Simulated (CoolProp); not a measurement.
A single-stage vapour-compression cycle with the fluid: evaporating at 307.15 K (dew point), condensing at 376.15 K (bubble point), superheat 10 K, subcooling 5 K, compressor efficiency 0.6, no pressure losses. The same conditions are run with several fluids, on thermodynamics alone (safety and materials aside).

Computed with CoolProp (reference Helmholtz-energy equation of state of each fluid (ethanol: Schroeder 2014; n-perfluorobutane: Gao 2022; dimethyl ether: Wu 2011; R114: Platzer 1990; R113: Marx 1992; diethyl ether: Thol 2014)). The equations of Platzer and Polt are older, rougher fits.

```csv
fluid,cooling COP,pressure ratio,discharge temperature (K),refrigerating effect (kJ/kg),volumetric capacity (kJ/m³)
ethanol,2.26,19.1,503.1,745,171
n-perfluorobutane,0.594,5.34,376.1,13.2,472
dimethyl ether,1.75,4.58,418.1,226,3420
R114,1.65,5.31,385.5,62.9,1250
R113,1.99,7.42,390.8,93.7,431
diethyl ether,1.92,7.02,388.9,216,630
```

The compression ends wet for: n-perfluorobutane.
